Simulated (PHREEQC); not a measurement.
A solution holds 0.032 mol CuCl2 per kg of water, at 25 °C. Closed to the air; pH follows from the charge balance.

Model: ion-association model, wateq4f.dat, run in PHREEQC.

Q: Give the saturation index SI = log(IAP/K) of Atacamite (Cu2(OH)3Cl), Tenorite (CuO), Cu(OH)2 (Cu(OH)2), before anything precipitates. Which could form?

A: Atacamite +0.99; Tenorite -0.55; Cu(OH)2 -1.57. Supersaturated: Atacamite. (pH 4.49.)

A positive SI says that a solid can form, not how fast.
